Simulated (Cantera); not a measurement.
Standard-state values (1 bar) from the NASA 1993 polynomials, evaluated with Cantera. Values are per mole of reaction as written; species without (g) are pure solids or liquids, kept so even where they would boil at 1 bar.

N2(g) + 2 BCl3(g) = 3 Cl2(g) + 2 BN, with ΔH° = 304.0 kJ and ΔS° = -73.2 J/K at 300 K.

### Question
How far is the shortcut ΔG° ≈ ΔH°(300 K) − T·ΔS°(300 K) from the full temperature-dependent value at 375, 400, 425, 450, 475, 500, 525, 550, 575, 600, 625 K?

### Answer
```tsv
T (K)	shortcut (kJ)	full (kJ)	difference (kJ)	difference in log10 K
375	331.5	331.6	-0.1	0.01
400	333.3	333.5	-0.2	0.02
425	335.2	335.4	-0.2	0.03
450	337.0	337.3	-0.3	0.04
475	338.8	339.2	-0.4	0.05
500	340.7	341.2	-0.5	0.06
525	342.5	343.1	-0.6	0.06
550	344.3	345.1	-0.7	0.07
575	346.1	347.0	-0.9	0.08
600	348.0	348.9	-1.0	0.08
625	349.8	350.9	-1.1	0.09
```
The shortcut ignores the heat-capacity change of the reaction.
